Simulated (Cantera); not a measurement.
An adiabatic, constant-volume homogeneous reactor starts with 1.83 % C2H4, 10.3 % O2, 87.8 % N2, equivalence ratio 0.53, at 1523 K and 370000 Pa.

Cantera simulation using GRI-Mech 3.0 (53 species, 325 reactions); the numbers are that mechanism's predictions, not measurements. GRI-Mech 3.0 was tuned for natural gas; its chemistry of ethylene as a main component is partial and can be far from experiment.

One state of this run: T (K) = 2310; P (bar) = 5.62; x C2H4 = <1e-12; x O2 = 0.0444; x OH = 0.00199; x C2H = <1e-12; x N2O = 1.08e-6. x: mole fraction; the columns are a selection and need not sum to one.

Task: Which value of t (s) does it belong to?
A) 0.000150
B) 2.39
C) 4.00e-6
D) 4.49e-5

Result: B, 2.39
